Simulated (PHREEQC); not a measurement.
Consider water at 25 °C with 0.059 mol NaH2PO4, 0.025 mol Na2CO3 and 6.2e-05 mol KCl per kg of water. Closed to the air; pH follows from the charge balance.

All values are PHREEQC results (ion-association model, phreeqc.dat), not measurements.

Each row changes one thing in this solution. This is a speciation only: nothing precipitates in the calculation.

| case | pH | ionic strength (mol/kgw) | H2PO4- (mol/kgw) | HPO4-2 (mol/kgw) | NaHPO4- (mol/kgw) | KHPO4- (mol/kgw) | SI of Halite (NaCl) | SI of Sylvite (KCl) |
|---|---|---|---|---|---|---|---|---|
| as made | 6.83 | 0.134 | 0.0292 | 0.0278 | 0.00197 | 1.09e-6 | -6.99 | -9.58 |
| Na2CO3 left out | 4.53 | 0.0593 | 0.0585 | 0.000229 | 1.16e-5 | 1.19e-8 | -7.19 | -9.51 |
| temperature from 25 to 35 °C | 6.80 | 0.134 | 0.0293 | 0.0278 | 0.00193 | 1.07e-6 | -7.00 | -9.63 |
| temperature from 25 to 5 °C | 6.92 | 0.135 | 0.0284 | 0.0285 | 0.00207 | 1.15e-6 | -6.97 | -9.47 |
| temperature from 25 to 40 °C | 6.79 | 0.134 | 0.0293 | 0.0278 | 0.00191 | 1.06e-6 | -7.01 | -9.66 |
| Na2CO3 from 0.025 to 0.0125 mol/kgw | 6.47 | 0.0989 | 0.0420 | 0.0161 | 0.000976 | 7.03e-7 | -7.08 | -9.55 |

At this temperature some constants are extrapolated from 25 °C, and those without enthalpy data are left unchanged.
